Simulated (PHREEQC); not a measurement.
Predominance of As at 40 °C: total As 0.0001 mol/kgw, C(4) 0.00088, in an inert sodium salt; pH is set by adding NaOH or an inert acid, and the ionic strength runs from 0.10 to 0.56 mol/kgw over the map. No CO2 enters from the air. The second axis is pe, inside the stability field of water, with full redox equilibrium; C(-4) is shut off. Solids allowed: Arsenolite, As_native. Others were left out.  Each point names the form that holds most of the As.

All values are PHREEQC results (ion-association model, wateq4f.dat), not measurements.

**Question.** Which form predominates at each of these points? (1) pH 5, pe 11 (Eh 0.68 V); (2) pH 13, pe -9 (Eh -0.56 V); (3) pH 1, pe 0 (Eh 0.00 V); (4) pH 1, pe 14 (Eh 0.87 V); (5) pH 1, pe 17 (Eh 1.06 V).

**Answer.** (1) H2AsO4-; (2) AsO4-3; (3) As_native (solid); (4) H3AsO4 (aq); (5) H3AsO4 (aq).

Phases and species missing from the database can't appear, and slow reactions may keep a real system off this map. Constants without temperature data keep their 25 °C values here.
